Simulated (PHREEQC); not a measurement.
PHREEQC input (ion-association model, wateq4f.dat):

```
SOLUTION 1
  temp 25
  units mol/kgw
  pH 7 charge
  F 0.498
  N(-3) 0.096
  Si 0.051
  Cl 0.052
END
```

Output (species under 1e-12 mol/kgw left out):

```
Initial solution 1.

-----------------------------Solution composition------------------------------

	Elements           Molality       Moles

	Cl                5.200e-02   5.200e-02
	F                 4.980e-01   4.980e-01
	N(-3)             9.600e-02   9.600e-02
	Si                5.100e-02   5.100e-02

----------------------------Description of solution----------------------------

                                       pH  =   1.311      Charge balance
                                       pe  =   4.000
                        Activity of water  =   0.993
                 Ionic strength (mol/kgw)  =   2.084e-01
                       Mass of water (kg)  =   1.000e+00
                 Total alkalinity (eq/kg)  =  -4.540e-01
                       Temperature (°C)  =  25.00
                  Electrical balance (eq)  =  -2.130e-10
 Percent error, 100*(Cat-|An|)/(Cat+|An|)  =  -0.00
                               Iterations  =  13
                                  Total H  = 1.116464e+02
                                  Total O  = 5.550622e+01

----------------------------Distribution of species----------------------------

                                               Log       Log       Log    mole V
   Species          Molality    Activity  Molality  Activity     Gamma  cm³/mol

   H+              6.142e-02   4.889e-02    -1.212    -1.311    -0.099      0.00
   H2O             5.551e+01   9.929e-01     1.744    -0.003     0.000     18.07
Cl            5.200e-02
   Cl-             5.200e-02   3.685e-02    -1.284    -1.434    -0.150     (0)
F             4.980e-01
   HF              1.151e-01   1.207e-01    -0.939    -0.918     0.021     (0)
   SiF6-2          5.100e-02   1.497e-02    -1.292    -1.825    -0.532     (0)
   H2F2            3.621e-02   3.799e-02    -1.441    -1.420     0.021     (0)
   F-              2.340e-03   1.647e-03    -2.631    -2.783    -0.153     (0)
   HF2-            1.084e-03   7.628e-04    -2.965    -3.118    -0.153     (0)
N(-3)         9.600e-02
   NH4+            9.600e-02   7.150e-02    -1.018    -1.146    -0.128     (0)
   NH3             8.334e-10   8.334e-10    -9.079    -9.079     0.000     (0)
Si            5.100e-02
   SiF6-2          5.100e-02   1.497e-02    -1.292    -1.825    -0.532     (0)
   H4SiO4          8.049e-11   8.445e-11   -10.094   -10.073     0.021     (0)

------------------------------Saturation indices-------------------------------

  Phase               SI** log IAP   log K(298 K,   1 atm)

  Chalcedony       -6.52    -10.07   -3.55  SiO2
  Cristobalite     -6.48    -10.07   -3.59  SiO2
  H2(g)           -10.62    -13.77   -3.15  H2
  H2O(g)           -1.51     -0.00    1.51  H2O
  NH3(g)          -10.85     -9.08    1.77  NH3
  O2(g)           -61.95    -64.84   -2.89  O2
  Quartz           -6.09    -10.07   -3.98  SiO2
  Silicagel        -7.05    -10.07   -3.02  SiO2
  SiO2(a)          -7.36    -10.07   -2.71  SiO2

**For a gas, SI = log10(fugacity). Fugacity = pressure * phi / 1 atm.
  For ideal gases, phi = 1.
```

Precipitation was switched off in this run. wateq4f.dat counts part of the HF as a dimer, H2F2, which phreeqc.dat doesn't know; its constant is uncertain. SiF6-2 is the database's only silicon fluoride. Rows of some solids may be left out of the saturation table. The pe isn't typed and stays at its default of 4, so the indices of metals, sulfur and redox gases mean little.
